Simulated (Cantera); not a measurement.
Predominance diagram of B at 1352 °C against the partial pressures of O2 and N2 (log10, bar). Cantera with NASA thermochemical tables; ideal gases at 1 bar, condensed phases pure. Candidates: B(s), BN(s), B2O3(l). Only these pure phases compete in this equilibrium. 

Task: Which phase is stable at these pairs, and which metal-bearing vapour leads over it? (-13.7, -11.2); (-12.2, -3.8); (-15.2, -3.8); (0, -5); (-9.1, -10); (-13, -8.8); (-0.8, -6.2)

Result: 
```csv
log p(O2),log p(N2),phase,chief vapour,log p (bar)
-13.7,-11.2,B2O3(l),B2O3,-3.6
-12.2,-3.8,B2O3(l),B2O3,-3.6
-15.2,-3.8,B2O3(l),B2O3,-3.6
0,-5,B2O3(l),B2O3,-3.6
-9.1,-10,B2O3(l),B2O3,-3.6
-13,-8.8,B2O3(l),B2O3,-3.6
-0.8,-6.2,B2O3(l),B2O3,-3.6
```
